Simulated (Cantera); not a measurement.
Cantera with NASA thermochemical tables; ideal gases at 1 bar, condensed phases pure. Values are per mole of reaction as written; species without (g) are pure solids or liquids, kept so even where they would boil at 1 bar. NbO: taken at fixed stoichiometry.

2 NbO2 + H2(g) ⇌ 2 NbO + 2 OH(g), with ΔH° = 829.3 kJ and ΔS° = 219.9 J/K at 300 K.

**Question.** How far is the shortcut ΔG° ≈ ΔH°(300 K) − T·ΔS°(300 K) from the full temperature-dependent value at 1425, 1525, 1625, 1725, 1825, 1925 K?

**Answer.** 
```csv
T (K),shortcut (kJ),full (kJ),difference (kJ),difference in log10 K
1425,516.0,537.7,-21.7,0.80
1525,494.0,519.9,-25.9,0.89
1625,472.0,502.2,-30.2,0.97
1725,450.0,484.7,-34.7,1.05
1825,428.0,467.2,-39.2,1.12
1925,406.0,449.8,-43.8,1.19
```
The shortcut ignores the heat-capacity change of the reaction.
